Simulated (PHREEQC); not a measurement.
0.2 mol of CdOHCl (CdOHCl) is brought to equilibrium with 1 kg of water holding 0.045 mol/kgw CaCl2, with rising amounts of CdSO4, at 25 °C. O2 is buffered at 0.21 atm. No CO2 enters from the air. Only these solids could form: CdOHCl, Gypsum, Portlandite, Cd(OH)2.

Model: ion-association model, wateq4f.dat, run in PHREEQC.

```json
[
 {"CdSO4 added (mol)": "0", "pH": "8.96", "dissolved Cd (mol/kgw)": "0.000847", "dissolved Cl (mol/kgw)": "0.0915", "Gypsum (mol)": "0", "Cd(OH)2 (mol)": "0.000699"},
 {"CdSO4 added (mol)": "0.00208", "pH": "8.50", "dissolved Cd (mol/kgw)": "0.00222", "dissolved Cl (mol/kgw)": "0.0901", "Gypsum (mol)": "0", "Cd(OH)2 (mol)": "0"},
 {"CdSO4 added (mol)": "0.00417", "pH": "8.20", "dissolved Cd (mol/kgw)": "0.00430", "dissolved Cl (mol/kgw)": "0.0901", "Gypsum (mol)": "0", "Cd(OH)2 (mol)": "0"},
 {"CdSO4 added (mol)": "0.00625", "pH": "8.03", "dissolved Cd (mol/kgw)": "0.00638", "dissolved Cl (mol/kgw)": "0.0901", "Gypsum (mol)": "0", "Cd(OH)2 (mol)": "0"},
 {"CdSO4 added (mol)": "0.00833", "pH": "7.91", "dissolved Cd (mol/kgw)": "0.00846", "dissolved Cl (mol/kgw)": "0.0901", "Gypsum (mol)": "0", "Cd(OH)2 (mol)": "0"},
 {"CdSO4 added (mol)": "0.0104", "pH": "7.82", "dissolved Cd (mol/kgw)": "0.0105", "dissolved Cl (mol/kgw)": "0.0901", "Gypsum (mol)": "0", "Cd(OH)2 (mol)": "0"},
 {"CdSO4 added (mol)": "0.0125", "pH": "7.74", "dissolved Cd (mol/kgw)": "0.0126", "dissolved Cl (mol/kgw)": "0.0901", "Gypsum (mol)": "___", "Cd(OH)2 (mol)": "0"},
 {"CdSO4 added (mol)": "0.0146", "pH": "7.68", "dissolved Cd (mol/kgw)": "0.0147", "dissolved Cl (mol/kgw)": "0.0901", "Gypsum (mol)": "___", "Cd(OH)2 (mol)": "0"},
 {"CdSO4 added (mol)": "0.0167", "pH": "7.62", "dissolved Cd (mol/kgw)": "0.0168", "dissolved Cl (mol/kgw)": "0.0901", "Gypsum (mol)": "___", "Cd(OH)2 (mol)": "0"},
 {"CdSO4 added (mol)": "0.0187", "pH": "7.57", "dissolved Cd (mol/kgw)": "0.0188", "dissolved Cl (mol/kgw)": "0.0902", "Gypsum (mol)": "___", "Cd(OH)2 (mol)": "0"},
 {"CdSO4 added (mol)": "0.0208", "pH": "7.53", "dissolved Cd (mol/kgw)": "0.0209", "dissolved Cl (mol/kgw)": "0.0902", "Gypsum (mol)": "___", "Cd(OH)2 (mol)": "0"},
 {"CdSO4 added (mol)": "0.0229", "pH": "7.49", "dissolved Cd (mol/kgw)": "0.0230", "dissolved Cl (mol/kgw)": "0.0902", "Gypsum (mol)": "___", "Cd(OH)2 (mol)": "0"},
 {"CdSO4 added (mol)": "0.025", "pH": "7.45", "dissolved Cd (mol/kgw)": "0.0251", "dissolved Cl (mol/kgw)": "0.0902", "Gypsum (mol)": "0.0108", "Cd(OH)2 (mol)": "0"}
]
```

Task: Fill in the missing entries.

Result: 
- 0.0125, Gypsum (mol): 0.00107
- 0.0146, Gypsum (mol): 0.00281
- 0.0167, Gypsum (mol): 0.00452
- 0.0187, Gypsum (mol): 0.00610
- 0.0208, Gypsum (mol): 0.00773
- 0.0229, Gypsum (mol): 0.00931

Species that the database lacks are ignored.
